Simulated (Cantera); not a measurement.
An adiabatic, constant-volume homogeneous reactor starts with C2H4 : O2 : N2 = 1 : 1.3 : 4.9 (molar parts), at 1325 K and 0.480 bar. Integrator tolerance rtol = 1e-08.

Detailed kinetics in Cantera: GRI-Mech 3.0 (53 species, 325 reactions). GRI-Mech 3.0 was tuned for natural gas; its chemistry of ethylene as a main component is partial and can be far from experiment.

### Question
What does this change do: constant pressure in place of constant volume?

### Answer
| quantity | before | after |
|---|---|---|
| time of steepest temperature rise | 0.137 ms | 0.136 ms |
| temperature at 0.100 s | 2789 K | 2503 K |
| equilibrium temperature | 2789 K | 2503 K |
| x(C2H4) at 0.100 s | <1e-12 (gas-phase equilibrium <1e-12) | <1e-12 (gas-phase equilibrium <1e-12) |
| x(O2) at 0.100 s | 4.08e-5 (gas-phase equilibrium 4.08e-5) | 8.69e-6 (gas-phase equilibrium 8.69e-6) |
| x(N2O) at 0.100 s | 2.20e-8 (gas-phase equilibrium 2.20e-8) | 3.98e-9 (gas-phase equilibrium 3.98e-9) |
| x(C2H6) at 0.100 s | <1e-12 (gas-phase equilibrium <1e-12) | <1e-12 (gas-phase equilibrium <1e-12) |
| x(O) at 0.100 s | 0.000297 (gas-phase equilibrium 0.000297) | 6.29e-5 (gas-phase equilibrium 6.29e-5) |
